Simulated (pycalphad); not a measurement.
Effect of Zr content in Al-Si-Zr

CALPHAD calculation (pycalphad, COST 507 light-alloy database (1999)), 1 atm. These are 1990s assessments: newer ones move some temperatures and phases. Not assessed as a whole: an extrapolation from subsystems, which can miss ternary compounds. Amounts are mole fractions of atoms. Kinetics are ignored, which matters at the lower temperatures.

Q: One of these alloys has its liquidus at 1731 K, its solidus at 924 K, and holds FCC_A1 0.64, AL3ZR 0.35, SIZR 0.01 at 500 K. Which?
A) Al-0.42Si-13.68Zr (at.%)
B) Al-0.42Si-4.56Zr (at.%)
C) Al-0.42Si-9.12Zr (at.%)
D) Al-0.42Si-1.14Zr (at.%)
E) Al-0.42Si-3.42Zr (at.%)

A: C, Al-0.42Si-9.12Zr (at.%). The others: Al-0.42Si-1.14Zr (at.%), liquidus 1346, solidus 924; Al-0.42Si-3.42Zr (at.%), liquidus 1537, solidus 924; Al-0.42Si-4.56Zr (at.%), liquidus 1593, solidus 924; Al-0.42Si-13.68Zr (at.%), liquidus 1811, solidus 924

Database names, with the compositions (at.%) that they take in these runs: AL3ZR: Al 75 Zr 25; SIZR: Si 50 Zr 50. FCC_A1 is fcc.
